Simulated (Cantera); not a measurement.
# Stirred combustor or abatement burner

A perfectly stirred reactor is fed with 8.34 % C₂H₄, 19.3 % O₂, 72.4 % N₂, equivalence ratio 1.3, at 7050 Torr; it is adiabatic with a 550 K inlet, and is followed from long to short residence time, starting on the burning branch (τ in s: 0.027, 0.014, 0.0073, 0.0037, 0.0019, 0.00099, 0.00051, 0.00026, 0.00014, 7e-05, 3.6e-05, 1.9e-05, 9.6e-06).

Model: GRI-Mech 3.0 (53 species, 325 reactions), integrated in Cantera. GRI-Mech 3.0 was tuned for natural gas; its chemistry of ethylene as a main component is partial and can be far from experiment.

```json
[
 {"τ (s)": "0.027", "T (K)": "2498", "x C₂H₄": "7.05e-7", "x O₂": "0.000148", "x CO₂": "0.0726", "x NO": "0.000530", "x C₂H₆": "5.91e-12"},
 {"τ (s)": "0.014", "T (K)": "2496", "x C₂H₄": "1.30e-6", "x O₂": "0.000181", "x CO₂": "0.0726", "x NO": "0.000557", "x C₂H₆": "1.35e-11"},
 {"τ (s)": "0.0073", "T (K)": "2493", "x C₂H₄": "2.32e-6", "x O₂": "0.000239", "x CO₂": "0.0725", "x NO": "0.000591", "x C₂H₆": "3.03e-11"},
 {"τ (s)": "0.0037", "T (K)": "2488", "x C₂H₄": "4.13e-6", "x O₂": "0.000340", "x CO₂": "0.0723", "x NO": "0.000630", "x C₂H₆": "6.73e-11"},
 {"τ (s)": "0.0019", "T (K)": "2481", "x C₂H₄": "7.05e-6", "x O₂": "0.000501", "x CO₂": "0.0720", "x NO": "0.000666", "x C₂H₆": "1.38e-10"},
 {"τ (s)": "0.00099", "T (K)": "2471", "x C₂H₄": "1.16e-5", "x O₂": "0.000747", "x CO₂": "0.0716", "x NO": "0.000695", "x C₂H₆": "2.60e-10"},
 {"τ (s)": "0.00051", "T (K)": "2458", "x C₂H₄": "1.91e-5", "x O₂": "0.00113", "x CO₂": "0.0711", "x NO": "0.000712", "x C₂H₆": "4.78e-10"},
 {"τ (s)": "0.00026", "T (K)": "2440", "x C₂H₄": "3.14e-5", "x O₂": "0.00171", "x CO₂": "0.0702", "x NO": "0.000710", "x C₂H₆": "8.77e-10"},
 {"τ (s)": "0.00014", "T (K)": "2418", "x C₂H₄": "5.00e-5", "x O₂": "0.00249", "x CO₂": "0.0691", "x NO": "0.000687", "x C₂H₆": "1.56e-9"},
 {"τ (s)": "7.0e-5", "T (K)": "2387", "x C₂H₄": "8.56e-5", "x O₂": "0.00376", "x CO₂": "0.0674", "x NO": "0.000631", "x C₂H₆": "3.17e-9"},
 {"τ (s)": "3.6e-5", "T (K)": "2350", "x C₂H₄": "0.000148", "x O₂": "0.00556", "x CO₂": "0.0650", "x NO": "0.000548", "x C₂H₆": "6.96e-9"},
 {"τ (s)": "1.9e-5", "T (K)": "2304", "x C₂H₄": "0.000265", "x O₂": "0.00821", "x CO₂": "0.0616", "x NO": "0.000442", "x C₂H₆": "1.74e-8"},
 {"τ (s)": "9.6e-6", "T (K)": "2236", "x C₂H₄": "0.000549", "x O₂": "0.0131", "x CO₂": "0.0557", "x NO": "0.000302", "x C₂H₆": "6.30e-8"}
]
```
x: mole fraction; the columns are a selection and need not sum to one.
